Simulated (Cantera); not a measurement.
What does this Cantera script print?

```python
import numpy as np
import cantera as ct

gas_names = """
    SiF2 O SiF4 F
""".split()
cond_names = """
    SiO2(Lqz) SiO2(hqz) SiO2(L) Si(cr) Si(L)
""".split()


# ... load() reads the species with a 1 bar reference pressure and builds the phases ...
species = {s.name: s for s in load("nasa_gas.yaml", gas_names) + load("nasa_condensed.yaml", cond_names)}
# Each term lists the table entries of one substance; the one whose range holds T is used.
reactions = {
    '2 SiF2(g) + 2 O(g) = SiF4(g) + SiO2':
        [(-2, ['SiF2']), (-2, ['O']), (1, ['SiF4']), (1, ['SiO2(Lqz)', 'SiO2(hqz)', 'SiO2(L)'])],
    'Si + 2 F(g) = SiF2(g)':
        [(-1, ['Si(cr)', 'Si(L)']), (-2, ['F']), (1, ['SiF2'])],
}


def pick(names, T):
    return next(species[n] for n in names if species[n].thermo.min_temp <= T <= species[n].thermo.max_temp)


results = []
for label, terms in reactions.items():
    print(label)
    print("     T/K   dH/kJ  dS/(J/K)   dG/kJ   log10 K")
    for T in [300, 1048, 1148, 1248, 1348, 1448, 1548, 1648, 1748, 1848]:
        used = [(nu, pick(names, T)) for nu, names in terms]
        dH = sum(nu * s.thermo.h(T) for nu, s in used) / 1e6
        dS = sum(nu * s.thermo.s(T) for nu, s in used) / 1e3
        dG = dH - T * dS / 1e3
        logK = -dG * 1e6 / (ct.gas_constant * T * np.log(10))
        results.append((label, T, dH, dS, dG, logK, [s.name for _, s in used]))
        print(f"{T:8g} {dH:8.1f} {dS:8.1f} {dG:8.1f} {logK:8.2f}")
```

It prints:

```
2 SiF2(g) + 2 O(g) = SiF4(g) + SiO2
     T/K   dH/kJ  dS/(J/K)   dG/kJ   log10 K
     300  -1848.5   -511.1  -1695.1   295.14
    1048  -1840.2   -502.0  -1314.1    65.50
    1148  -1838.3   -500.3  -1264.0    57.51
    1248  -1836.4   -498.7  -1214.0    50.81
    1348  -1834.3   -497.1  -1164.2    45.11
    1448  -1832.1   -495.5  -1114.6    40.21
    1548  -1829.8   -493.9  -1065.1    35.94
    1648  -1827.3   -492.4  -1015.8    32.20
    1748  -1816.6   -486.1   -966.9    28.89
    1848  -1813.1   -484.1   -918.4    25.96
Si + 2 F(g) = SiF2(g)
     T/K   dH/kJ  dS/(J/K)   dG/kJ   log10 K
     300   -746.7    -79.9   -722.7   125.83
    1048   -758.2   -100.2   -653.2    32.56
    1148   -759.5   -101.3   -643.1    29.26
    1248   -760.8   -102.4   -632.9    26.49
    1348   -762.1   -103.4   -622.6    24.13
    1448   -763.4   -104.4   -612.3    22.09
    1548   -764.7   -105.3   -601.8    20.31
    1648   -766.1   -106.1   -591.2    18.74
    1748   -817.6   -136.6   -578.8    17.30
    1848   -818.7   -137.2   -565.1    15.97
```

Standard-state values (1 bar) from the NASA 1993 polynomials, evaluated with Cantera. The tables' values for SiF2 are old estimates. The tables hold silica as quartz up to 1696 K and as liquid above; real silica melts near 1996 K as cristobalite. Condensed species are held in their standard states even where they would react or evaporate.
